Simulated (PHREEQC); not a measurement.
0.17 g of hydrous ferric oxide (600 m²/g; 0.2 weak and 0.005 strong sites per Fe, Dzombak-Morel constants, diffuse double layer) in 1 kg of water with 0.005 mol/kgw of an inert sodium salt and 2.1e-06 mol/kgw PbCl2 and 0.00058 mol/kgw NaAsO2, at 25 °C; the pH is set by adding NaOH or the inert anion's acid. No oxygen is let in. The system is closed to CO2. Nothing may precipitate in this run.

The numbers come from PHREEQC with the ion-association model, wateq4f.dat.

```json
[
 {"pH": "4", "Pb sorbed (%)": "56.0", "As sorbed (%)": "55.8", "surface charge σ (C/m²)": "0.059", "surface potential ψ (mV)": "133"},
 {"pH": "4.38", "Pb sorbed (%)": "86.7", "As sorbed (%)": "58.1", "surface charge σ (C/m²)": "?", "surface potential ψ (mV)": "121"},
 {"pH": "4.75", "Pb sorbed (%)": "97.1", "As sorbed (%)": "59.8", "surface charge σ (C/m²)": "?", "surface potential ψ (mV)": "108"},
 {"pH": "5.12", "Pb sorbed (%)": "99.4", "As sorbed (%)": "61.1", "surface charge σ (C/m²)": "0.028", "surface potential ψ (mV)": "96"},
 {"pH": "5.5", "Pb sorbed (%)": "99.9", "As sorbed (%)": "62.1", "surface charge σ (C/m²)": "0.021", "surface potential ψ (mV)": "83"},
 {"pH": "5.88", "Pb sorbed (%)": "100.0", "As sorbed (%)": "62.9", "surface charge σ (C/m²)": "0.016", "surface potential ψ (mV)": "71"},
 {"pH": "6.25", "Pb sorbed (%)": "100.0", "As sorbed (%)": "63.4", "surface charge σ (C/m²)": "0.012", "surface potential ψ (mV)": "?"},
 {"pH": "6.62", "Pb sorbed (%)": "100.0", "As sorbed (%)": "63.8", "surface charge σ (C/m²)": "0.009", "surface potential ψ (mV)": "48"},
 {"pH": "7.38", "Pb sorbed (%)": "100.0", "As sorbed (%)": "64.2", "surface charge σ (C/m²)": "0.005", "surface potential ψ (mV)": "26"},
 {"pH": "7.75", "Pb sorbed (%)": "100.0", "As sorbed (%)": "64.2", "surface charge σ (C/m²)": "0.003", "surface potential ψ (mV)": "16"},
 {"pH": "8.12", "Pb sorbed (%)": "100.0", "As sorbed (%)": "64.1", "surface charge σ (C/m²)": "0.001", "surface potential ψ (mV)": "6"},
 {"pH": "8.5", "Pb sorbed (%)": "100.0", "As sorbed (%)": "63.8", "surface charge σ (C/m²)": "-0.001", "surface potential ψ (mV)": "?"},
 {"pH": "8.88", "Pb sorbed (%)": "100.0", "As sorbed (%)": "63.2", "surface charge σ (C/m²)": "?", "surface potential ψ (mV)": "-19"},
 {"pH": "9.25", "Pb sorbed (%)": "100.0", "As sorbed (%)": "61.9", "surface charge σ (C/m²)": "-0.007", "surface potential ψ (mV)": "-36"},
 {"pH": "9.62", "Pb sorbed (%)": "100.0", "As sorbed (%)": "59.3", "surface charge σ (C/m²)": "-0.012", "surface potential ψ (mV)": "-56"},
 {"pH": "10", "Pb sorbed (%)": "100.0", "As sorbed (%)": "54.7", "surface charge σ (C/m²)": "-0.019", "surface potential ψ (mV)": "-79"}
]
```

Fill in the missing entries.


- 4.38, surface charge σ (C/m²): 0.046
- 4.75, surface charge σ (C/m²): 0.036
- 6.25, surface potential ψ (mV): 59
- 8.5, surface potential ψ (mV): -6
- 8.88, surface charge σ (C/m²): -0.003

Species that the database lacks are ignored.
